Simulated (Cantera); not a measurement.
Input: 1 mol acetone, 0.22 mol NH3, at 1330 Pa.

These are equilibrium values from Cantera (NASA tables, ideal gas, pure condensed phases), not measurements of a reactor. Candidate condensed phases: C, C6H6, C7H8, C8H18, H2O; 136 gas species. The feed counts by its element totals alone. Equilibrium is a limit: real reactors are often held back by kinetics, nucleation or transport. All values below are at 2123 K.

Base state: H2 0.724, CO 0.222, H 0.0264, N2 0.0228, HCN 0.00299, C2H2 (acetylene) 0.00120, HNC 0.000210 (mole fractions); condensed: C(graphite).

### Question
What changes in the equilibrium state with this change: NH3 from 0.22 to 0.037 mol?

### Answer
| species | before | after |
|---|---|---|
| H2 | 0.724 | 0.725 |
| CO | 0.222 | 0.242 |
| H | 0.0264 | 0.0265 |
| N2 | 0.0228 | 0.00382 |
| HCN | 0.00299 | 0.00122 |
| HNC | 0.000210 | 8.59e-5 |
| C2H2 (acetylene) | 0.00120 | 0.00120 |
| C(graphite), mol | 1.97 | 1.98 |
